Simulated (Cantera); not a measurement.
What does this Cantera script print?

```python
import numpy as np
import cantera as ct

gas_names = """
    H HNO HNO2 HNO3 HO2 H2 H2O H2O2 N NH NH2 NH3 NH2OH NO NO2 NO3 N2 N2H2 N2H4 N2O O OH O2 O3 Si SiH
    SiH2 SiH3 SiH4 SiN SiO SiO2 Si2 Si2N Si3
""".split()
cond_names = """
    H2O(s) H2O(L) Si(cr) Si(L) SiO2(Lqz) SiO2(hqz) SiO2(L) Si2N2O(s) Si3N4(a)
""".split()


# ... load() reads the species with a 1 bar reference pressure and builds the phases ...
atoms = {
    'Si': {'Si': 1},
    'H2O': {'H': 2, 'O': 1},
    'N2': {'N': 2},
}
top_T = {'Si2N2O(s)': 2100, 'Si3N4(a)': 2400}  # K; cautious upper limits of use, not melting points


# ... equilibrate(T, P, feed) seeds the gas with the atoms and calls Mixture.equilibrate('TP', solver="vcs", rtol=1e-11, max_steps=5000) ...
results = []
P = 10000  # Pa
for T in [1573, 1623, 1673, 1723, 1773, 1823, 1873, 1923, 1973, 2023, 2073, 2123, 2173, 2223]:
    for m in [0.14, 0.19, 0.25, 0.33, 0.45, 0.6, 0.81, 1.1, 1.5, 2, 2.6, 3.6, 4.8]:
        feed = {'Si': 1, 'H2O': m, 'N2': 7.4}  # mol
        mix = equilibrate(T, P, feed)
        results.append((T, P, feed, dict(zip(mix.species_names, mix.species_moles))))

for T, P, feed, n in results:
    print(f"{T:7g} {feed['H2O']:10.4g}  " + (" + ".join(c for c in cond_names if n.get(c, 0) > 1e-12) or "gas only"))
```

It prints:

```
   1573       0.14  Si2N2O(s) + Si3N4(a)
   1573       0.19  Si2N2O(s) + Si3N4(a)
   1573       0.25  Si2N2O(s) + Si3N4(a)
   1573       0.33  Si2N2O(s) + Si3N4(a)
   1573       0.45  Si2N2O(s) + Si3N4(a)
   1573        0.6  SiO2(hqz) + Si2N2O(s)
   1573       0.81  SiO2(hqz) + Si2N2O(s)
   1573        1.1  SiO2(hqz) + Si2N2O(s)
   1573        1.5  SiO2(hqz) + Si2N2O(s)
   1573          2  SiO2(hqz)
   1573        2.6  SiO2(hqz)
   1573        3.6  SiO2(hqz)
   1573        4.8  SiO2(hqz)
   1623       0.14  Si2N2O(s) + Si3N4(a)
   1623       0.19  Si2N2O(s) + Si3N4(a)
   1623       0.25  Si2N2O(s) + Si3N4(a)
   1623       0.33  Si2N2O(s) + Si3N4(a)
   1623       0.45  Si2N2O(s) + Si3N4(a)
   1623        0.6  SiO2(hqz) + Si2N2O(s)
   1623       0.81  SiO2(hqz) + Si2N2O(s)
   1623        1.1  SiO2(hqz) + Si2N2O(s)
   1623        1.5  SiO2(hqz) + Si2N2O(s)
   1623          2  SiO2(hqz)
   1623        2.6  SiO2(hqz)
   1623        3.6  SiO2(hqz)
   1623        4.8  SiO2(hqz)
   1673       0.14  Si2N2O(s) + Si3N4(a)
   1673       0.19  Si2N2O(s) + Si3N4(a)
   1673       0.25  Si2N2O(s) + Si3N4(a)
   1673       0.33  Si2N2O(s) + Si3N4(a)
   1673       0.45  Si2N2O(s) + Si3N4(a)
   1673        0.6  SiO2(hqz) + Si2N2O(s)
   1673       0.81  SiO2(hqz) + Si2N2O(s)
   1673        1.1  SiO2(hqz) + Si2N2O(s)
   1673        1.5  SiO2(hqz) + Si2N2O(s)
   1673          2  SiO2(hqz)
   1673        2.6  SiO2(hqz)
   1673        3.6  SiO2(hqz)
   1673        4.8  SiO2(hqz)
   1723       0.14  Si2N2O(s) + Si3N4(a)
   1723       0.19  Si2N2O(s) + Si3N4(a)
   1723       0.25  Si2N2O(s) + Si3N4(a)
   1723       0.33  Si2N2O(s) + Si3N4(a)
   1723       0.45  Si2N2O(s) + Si3N4(a)
   1723        0.6  SiO2(L) + Si2N2O(s)
   1723       0.81  SiO2(L) + Si2N2O(s)
   1723        1.1  SiO2(L) + Si2N2O(s)
   1723        1.5  SiO2(L) + Si2N2O(s)
   1723          2  SiO2(L)
   1723        2.6  SiO2(L)
   1723        3.6  SiO2(L)
   1723        4.8  SiO2(L)
   1773       0.14  Si2N2O(s) + Si3N4(a)
   1773       0.19  Si2N2O(s) + Si3N4(a)
   1773       0.25  Si2N2O(s) + Si3N4(a)
   1773       0.33  Si2N2O(s) + Si3N4(a)
   1773       0.45  Si2N2O(s) + Si3N4(a)
   1773        0.6  SiO2(L) + Si2N2O(s)
   1773       0.81  SiO2(L) + Si2N2O(s)
   1773        1.1  SiO2(L) + Si2N2O(s)
   1773        1.5  SiO2(L) + Si2N2O(s)
   1773          2  SiO2(L)
   1773        2.6  SiO2(L)
   1773        3.6  SiO2(L)
   1773        4.8  SiO2(L)
   1823       0.14  Si2N2O(s) + Si3N4(a)
   1823       0.19  Si2N2O(s) + Si3N4(a)
   1823       0.25  Si2N2O(s) + Si3N4(a)
   1823       0.33  Si2N2O(s) + Si3N4(a)
   1823       0.45  Si2N2O(s) + Si3N4(a)
   1823        0.6  Si2N2O(s)
   1823       0.81  SiO2(L) + Si2N2O(s)
   1823        1.1  SiO2(L) + Si2N2O(s)
   1823        1.5  SiO2(L)
   1823          2  SiO2(L)
   1823        2.6  SiO2(L)
   1823        3.6  SiO2(L)
   1823        4.8  SiO2(L)
   1873       0.14  Si2N2O(s) + Si3N4(a)
   1873       0.19  Si2N2O(s) + Si3N4(a)
   1873       0.25  Si2N2O(s) + Si3N4(a)
   1873       0.33  Si2N2O(s) + Si3N4(a)
   1873       0.45  Si2N2O(s) + Si3N4(a)
   1873        0.6  Si2N2O(s)
   1873       0.81  Si2N2O(s)
   1873        1.1  SiO2(L)
   1873        1.5  SiO2(L)
   1873          2  SiO2(L)
   1873        2.6  SiO2(L)
   1873        3.6  SiO2(L)
   1873        4.8  SiO2(L)
   1923       0.14  Si2N2O(s) + Si3N4(a)
   1923       0.19  Si2N2O(s) + Si3N4(a)
   1923       0.25  Si2N2O(s) + Si3N4(a)
   1923       0.33  Si2N2O(s) + Si3N4(a)
   1923       0.45  Si2N2O(s) + Si3N4(a)
   1923        0.6  Si2N2O(s)
   1923       0.81  Si2N2O(s)
   1923        1.1  SiO2(L)
   1923        1.5  SiO2(L)
   1923          2  SiO2(L)
   1923        2.6  SiO2(L)
   1923        3.6  SiO2(L)
   1923        4.8  SiO2(L)
   1973       0.14  Si(L)
   1973       0.19  Si(L)
   1973       0.25  Si(L)
   1973       0.33  Si(L)
   1973       0.45  Si(L) + Si2N2O(s)
   1973        0.6  Si(L) + Si2N2O(s)
   1973       0.81  Si2N2O(s)
   1973        1.1  SiO2(L)
   1973        1.5  SiO2(L)
   1973          2  SiO2(L)
   1973        2.6  SiO2(L)
   1973        3.6  SiO2(L)
   1973        4.8  SiO2(L)
   2023       0.14  Si(L)
   2023       0.19  Si(L)
   2023       0.25  Si(L)
   2023       0.33  Si(L)
   2023       0.45  Si(L)
   2023        0.6  Si(L)
   2023       0.81  Si(L)
   2023        1.1  SiO2(L)
   2023        1.5  SiO2(L)
   2023          2  SiO2(L)
   2023        2.6  SiO2(L)
   2023        3.6  SiO2(L)
   2023        4.8  SiO2(L)
   2073       0.14  Si(L)
   2073       0.19  Si(L)
   2073       0.25  Si(L)
   2073       0.33  Si(L)
   2073       0.45  Si(L)
   2073        0.6  Si(L)
   2073       0.81  Si(L)
   2073        1.1  SiO2(L)
   2073        1.5  SiO2(L)
   2073          2  SiO2(L)
   2073        2.6  SiO2(L)
   2073        3.6  SiO2(L)
   2073        4.8  SiO2(L)
   2123       0.14  Si(L)
   2123       0.19  Si(L)
   2123       0.25  Si(L)
   2123       0.33  Si(L)
   2123       0.45  Si(L)
   2123        0.6  Si(L)
   2123       0.81  Si(L)
   2123        1.1  SiO2(L)
   2123        1.5  SiO2(L)
   2123          2  SiO2(L)
   2123        2.6  SiO2(L)
   2123        3.6  SiO2(L)
   2123        4.8  SiO2(L)
   2173       0.14  Si(L)
   2173       0.19  Si(L)
   2173       0.25  Si(L)
   2173       0.33  Si(L)
   2173       0.45  Si(L)
   2173        0.6  Si(L)
   2173       0.81  Si(L)
   2173        1.1  SiO2(L)
   2173        1.5  SiO2(L)
   2173          2  SiO2(L)
   2173        2.6  SiO2(L)
   2173        3.6  SiO2(L)
   2173        4.8  SiO2(L)
   2223       0.14  Si(L)
   2223       0.19  Si(L)
   2223       0.25  Si(L)
   2223       0.33  Si(L)
   2223       0.45  Si(L)
   2223        0.6  Si(L)
   2223       0.81  Si(L)
   2223        1.1  gas only
   2223        1.5  SiO2(L)
   2223          2  SiO2(L)
   2223        2.6  SiO2(L)
   2223        3.6  SiO2(L)
   2223        4.8  SiO2(L)
```

Method: chemical equilibrium by Gibbs-energy minimisation in Cantera with the NASA 1993 tables (ideal gas, pure condensed phases). Mutual solubility and eutectic melting of coexisting phases are not modelled. The tables hold silica as quartz up to 1696 K and as liquid above; real silica turns to tridymite and cristobalite and melts near 1996 K.
